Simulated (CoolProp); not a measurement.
Values from CoolProp's reference Helmholtz-energy equation of state, Akasaka 2012.

Problem. For CF3OCH3 (HFE-143m), give the phase and the Z, cp (kJ/(kg K)), cv (kJ/(kg K)), speed of sound (m/s) at 137.35 °C and 72 bar.

Solution. 
- 137.35 °C and 72 bar: supercritical; Z 0.362, cp 2.42, cv 1.14, speed of sound 160
